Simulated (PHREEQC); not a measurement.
Part of a PHREEQC output (ion-association model, wateq4f.dat) (species under 1e-09 mol/kgw left out):

```
Initial solution 1.

-----------------------------Solution composition------------------------------

	Elements           Molality       Moles

	C(4)              4.300e-05   4.300e-05
	Na                1.700e-03   1.700e-03

----------------------------Description of solution----------------------------

                                       pH  =  11.188      Charge balance
                                       pe  =   4.000
                        Activity of water  =   1.000
                 Ionic strength (mol/kgw)  =   1.736e-03
                       Mass of water (kg)  =   1.000e+00
                 Total alkalinity (eq/kg)  =   1.700e-03
                       Total CO2 (mol/kg)  =   4.300e-05
                       Temperature (°C)  =  25.00
                  Electrical balance (eq)  =  -7.586e-15
 Percent error, 100*(Cat-|An|)/(Cat+|An|)  =  -0.00
                               Iterations  =   8
                                  Total H  = 1.110141e+02
                                  Total O  = 5.550796e+01

----------------------------Distribution of species----------------------------

                                               Log       Log       Log    mole V
   Species          Molality    Activity  Molality  Activity     Gamma  cm³/mol

   OH-             1.619e-03   1.545e-03    -2.791    -2.811    -0.020     (0)
   H2O             5.551e+01   9.999e-01     1.744    -0.000     0.000     18.07
C(4)          4.300e-05
   CO3-2           3.749e-05   3.124e-05    -4.426    -4.505    -0.079     (0)
   HCO3-           4.519e-06   4.317e-06    -5.345    -5.365    -0.020     (0)
   NaCO3-          9.879e-07   9.439e-07    -6.005    -6.025    -0.020     (0)
   NaHCO3          3.937e-09   3.939e-09    -8.405    -8.405     0.000     (0)
Na            1.700e-03
   Na+             1.699e-03   1.622e-03    -2.770    -2.790    -0.020     (0)
   NaCO3-          9.879e-07   9.439e-07    -6.005    -6.025    -0.020     (0)
   NaHCO3          3.937e-09   3.939e-09    -8.405    -8.405     0.000     (0)

------------------------------Saturation indices-------------------------------

  Phase               SI** log IAP   log K(298 K,   1 atm)

  CO2(g)           -8.73    -10.20   -1.47  CO2
  H2(g)           -30.38    -33.53   -3.15  H2
  H2O(g)           -1.51     -0.00    1.51  H2O
  Nahcolite        -7.61     -8.15   -0.55  NaHCO3
  Natron           -8.77    -10.09   -1.31  Na2CO3:10H2O
  O2(g)           -22.43    -25.33   -2.89  O2
  Thermonatrite   -10.21    -10.08    0.12  Na2CO3:H2O
  Trona           -17.44    -18.24   -0.80  NaHCO3:Na2CO3:2H2O

**For a gas, SI = log10(fugacity). Fugacity = pressure * phi / 1 atm.
  For ideal gases, phi = 1.
```

**Question.** What share of the C does its main species hold, and what mean charge does dissolved C carry?

**Answer.** CO3-2 holds 87 % of the C; over all its species the charge per C is -1.87.

Precipitation was switched off in this run. Complexes and solids missing from the database can't appear. Rows of some solids may be left out of the saturation table. The pe isn't typed and stays at its default of 4, so the indices of metals, sulfur and redox gases mean little.
